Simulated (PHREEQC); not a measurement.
# Brackish or sea water (model solution)

Synthetic water in mmol/kgw, 25 °C, pH 7.51, pe 8.7:

| constituent | mmol/kgw |
|---|---|
| Na | 224 |
| K | 7.26 |
| Ca | 4.72 |
| Mg | 8.23 |
| Cl | 139 |
| S(6) | 58.6 |
| Alkalinity (meq/kgw) | 0.311 |
| Li | 0.131 |
| Sr | 1.26 |

Cl is adjusted to close the charge balance.
Valence states are taken as typed.

Model: ion-association model, phreeqc.dat, run in PHREEQC.

Precipitation was switched off in this run.

Problem. Predict the ionic strength, density.

Solution. ionic strength 0.287 mol/kgw; density 1.010 g/cm³.

Problem. In which forms is K present?

Solution. K+ 93 %, KSO4- 6.5 % of the K.

Saturation is exceeded, for instance for Celestite; the values hold only as long as no solid forms.
